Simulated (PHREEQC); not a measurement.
PHREEQC input (ion-association model, phreeqc.dat):

```
SOLUTION 1
  temp 25
  units mmol/kgw
  pH 3.58
  pe 8.4
  Na 17.7
  K 0.00971
  Ca 1.3
  Mg 8.18
  Cl 9.66
  S(6) 15.3
  Br 0.0184
  Zn 0.0123
  Fe(3) 0.794
END
```

Output (species under 1e-10 mol/kgw left out):

```
Initial solution 1.

-----------------------------Solution composition------------------------------

	Elements           Molality       Moles

	Br                1.840e-05   1.840e-05
	Ca                1.300e-03   1.300e-03
	Cl                9.660e-03   9.660e-03
	Fe(3)             7.940e-04   7.940e-04
	K                 9.710e-06   9.710e-06
	Mg                8.180e-03   8.180e-03
	Na                1.770e-02   1.770e-02
	S(6)              1.530e-02   1.530e-02
	Zn                1.230e-05   1.230e-05

----------------------------Description of solution----------------------------

                                       pH  =   3.580
                                       pe  =   8.400
    Specific Conductance (µS/cm,  25°C)  = 3341
                        Density (g/cm³)  =   0.99934
                               Volume (L)  =   1.00319
                        Activity of water  =   0.999
                 Ionic strength (mol/kgw)  =   4.897e-02
                       Mass of water (kg)  =   1.000e+00
                 Total alkalinity (eq/kg)  =  -1.454e-03
                       Temperature (°C)  =  25.00
                  Electrical balance (eq)  =  -1.336e-03
 Percent error, 100*(Cat-|An|)/(Cat+|An|)  =  -2.12
                               Iterations  =  10
                                  Total H  = 1.110135e+02
                                  Total O  = 5.556802e+01

----------------------------Distribution of species----------------------------

                                               Log       Log       Log    mole V
   Species          Molality    Activity  Molality  Activity     Gamma  cm³/mol

   H+              3.078e-04   2.630e-04    -3.512    -3.580    -0.068      0.00
   H2O             5.551e+01   9.992e-01     1.744    -0.000     0.000     18.07
Br            1.840e-05
   Br-             1.840e-05   1.486e-05    -4.735    -4.828    -0.093     24.73
Ca            1.300e-03
   Ca+2            9.117e-04   4.333e-04    -3.040    -3.363    -0.323    -17.63
   CaSO4           3.875e-04   3.919e-04    -3.412    -3.407     0.005      7.50
   CaHSO4+         8.239e-07   6.776e-07    -6.084    -6.169    -0.085     (0)
Cl            9.660e-03
   Cl-             9.657e-03   7.878e-03    -2.015    -2.104    -0.088     18.25
   FeCl+2          2.330e-06   1.087e-06    -5.633    -5.964    -0.331     (0)
   ZnCl+           9.229e-08   7.546e-08    -7.035    -7.122    -0.087    -13.94
   FeCl2+          4.629e-08   3.826e-08    -7.335    -7.417    -0.083     (0)
   ZnCl2           6.155e-10   6.225e-10    -9.211    -9.206     0.005    102.03
Fe(3)         7.940e-04
   FeSO4+          3.083e-04   2.548e-04    -3.511    -3.594    -0.083     (0)
   FeOH+2          2.402e-04   1.121e-04    -3.619    -3.950    -0.331     (0)
   Fe(OH)2+        1.699e-04   1.410e-04    -3.770    -3.851    -0.081     (0)
   Fe(SO4)2-       3.448e-05   2.835e-05    -4.462    -4.547    -0.085     (0)
   Fe+3            1.879e-05   4.570e-06    -4.726    -5.340    -0.614     (0)
   Fe2(OH)2+4      7.723e-06   3.381e-07    -5.112    -6.471    -1.359     (0)
   FeCl+2          2.330e-06   1.087e-06    -5.633    -5.964    -0.331     (0)
   Fe3(OH)4+5      1.322e-06   9.959e-09    -5.879    -8.002    -2.123     (0)
   FeHSO4+2        3.924e-07   1.795e-07    -6.406    -6.746    -0.340     (0)
   Fe(OH)3         6.822e-08   6.899e-08    -7.166    -7.161     0.005     (0)
   FeCl2+          4.629e-08   3.826e-08    -7.335    -7.417    -0.083     (0)
K             9.710e-06
   K+              9.381e-06   7.639e-06    -5.028    -5.117    -0.089      9.17
   KSO4-           3.290e-07   2.730e-07    -6.483    -6.564    -0.081     34.28
Mg            8.180e-03
   Mg+2            5.198e-03   2.530e-03    -2.284    -2.597    -0.313    -21.32
   MgSO4           2.982e-03   3.016e-03    -2.525    -2.521     0.005      5.84
Na            1.770e-02
   Na+             1.726e-02   1.426e-02    -1.763    -1.846    -0.083     -1.21
   NaSO4-          4.380e-04   3.634e-04    -3.359    -3.440    -0.081     15.42
S(6)          1.530e-02
   SO4-2           1.095e-02   5.086e-03    -1.961    -2.294    -0.333     15.23
   MgSO4           2.982e-03   3.016e-03    -2.525    -2.521     0.005      5.84
   NaSO4-          4.380e-04   3.634e-04    -3.359    -3.440    -0.081     15.42
   CaSO4           3.875e-04   3.919e-04    -3.412    -3.407     0.005      7.50
   FeSO4+          3.083e-04   2.548e-04    -3.511    -3.594    -0.083     (0)
   HSO4-           1.581e-04   1.301e-04    -3.801    -3.886    -0.085     40.45
   Fe(SO4)2-       3.448e-05   2.835e-05    -4.462    -4.547    -0.085     (0)
   ZnSO4           4.195e-06   4.243e-06    -5.377    -5.372     0.005     21.71
   CaHSO4+         8.239e-07   6.776e-07    -6.084    -6.169    -0.085     (0)
   FeHSO4+2        3.924e-07   1.795e-07    -6.406    -6.746    -0.340     (0)
   Zn(SO4)2-2      3.835e-07   1.754e-07    -6.416    -6.756    -0.340    -12.06
   KSO4-           3.290e-07   2.730e-07    -6.483    -6.564    -0.081     34.28
Zn            1.230e-05
   Zn+2            7.628e-06   3.559e-06    -5.118    -5.449    -0.331    -24.86
   ZnSO4           4.195e-06   4.243e-06    -5.377    -5.372     0.005     21.71
   Zn(SO4)2-2      3.835e-07   1.754e-07    -6.416    -6.756    -0.340    -12.06
   ZnCl+           9.229e-08   7.546e-08    -7.035    -7.122    -0.087    -13.94
   ZnCl2           6.155e-10   6.225e-10    -9.211    -9.206     0.005    102.03

------------------------------Saturation indices-------------------------------

  Phase               SI** log IAP   log K(298 K,   1 atm)

  Fe(OH)3(a)        0.51      5.40    4.89  Fe(OH)3
  Goethite          6.40      5.40   -1.00  FeOOH
  Gypsum           -1.08     -5.66   -4.58  CaSO4:2H2O
  H2(g)           -24.01    -27.11   -3.10  H2
  H2O(g)           -1.50     -0.00    1.50  H2O
  Halite           -5.52     -3.95    1.57  NaCl
  Hematite         14.81     10.80   -4.01  Fe2O3
  Jarosite-K        4.96     -4.25   -9.21  KFe3(SO4)2(OH)6
  O2(g)           -35.27    -38.16   -2.89  O2
  Sylvite          -8.12     -7.22    0.90  KCl
  Zn(OH)2(e)       -9.79      1.71   11.50  Zn(OH)2

**For a gas, SI = log10(fugacity). Fugacity = pressure * phi / 1 atm.
  For ideal gases, phi = 1.
```

This is a speciation only: nothing precipitates in the calculation. Saturation is exceeded, for instance for Jarosite-K, Fe(OH)3(a); the values hold only as long as no solid forms. Rows of some solids may be left out of the saturation table.
